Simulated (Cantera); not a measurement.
**Equilibrium for fluorocarbon and chlorocarbon gases: CCl4 + CH4**

A closed system holds: 1 mol CCl4, 0.18 mol CH4, held at 2148 K.

Cantera equilibrium calculation (NASA polynomials, part measured and part estimated; ideal gas, pure solids and liquids). Candidate condensed phases: C, C6H6, C7H8, C8H18; 91 gas species. Rates play no part.

From 1.00 Pa to 1.00 bar the condensed part is C(graphite). The main C-bearing gas is C3 at 1.00 Pa and C2Cl2 at 1.00 bar.

```json
[
 {"P (Pa)": "1", "x Cl": "0.842", "x HCl": "0.0609", "x Cl2": "4.54e-6", "x H": "0.0919", "n C(graphite)": "1.18"},
 {"P (Pa)": "3.60", "x Cl": "0.834", "x HCl": "0.113", "x Cl2": "1.60e-5", "x H": "0.0479", "n C(graphite)": "1.18"},
 {"P (Pa)": "13", "x Cl": "0.826", "x HCl": "0.153", "x Cl2": "5.67e-5", "x H": "0.0181", "n C(graphite)": "1.18"},
 {"P (Pa)": "46", "x Cl": "0.822", "x HCl": "0.171", "x Cl2": "0.000199", "x H": "0.00576", "n C(graphite)": "1.18"},
 {"P (Pa)": "170", "x Cl": "0.820", "x HCl": "0.178", "x Cl2": "0.000731", "x H": "0.00162", "n C(graphite)": "1.18"},
 {"P (Pa)": "600", "x Cl": "0.817", "x HCl": "0.180", "x Cl2": "0.00256", "x H": "0.000466", "n C(graphite)": "1.18"},
 {"P (Pa)": "2200", "x Cl": "0.809", "x HCl": "0.181", "x Cl2": "0.00921", "x H": "0.000130", "n C(graphite)": "1.18"},
 {"P (Pa)": "7700", "x Cl": "0.784", "x HCl": "0.185", "x Cl2": "0.0303", "x H": "3.90e-5", "n C(graphite)": "1.18"},
 {"P (Pa)": "28000", "x Cl": "0.713", "x HCl": "0.196", "x Cl2": "0.0909", "x H": "1.25e-5", "n C(graphite)": "1.18"},
 {"P (Pa)": "100000", "x Cl": "0.572", "x HCl": "0.218", "x Cl2": "0.210", "x H": "4.84e-6", "n C(graphite)": "1.18"}
]
```
x: gas mole fraction; n: condensed amount in mol.
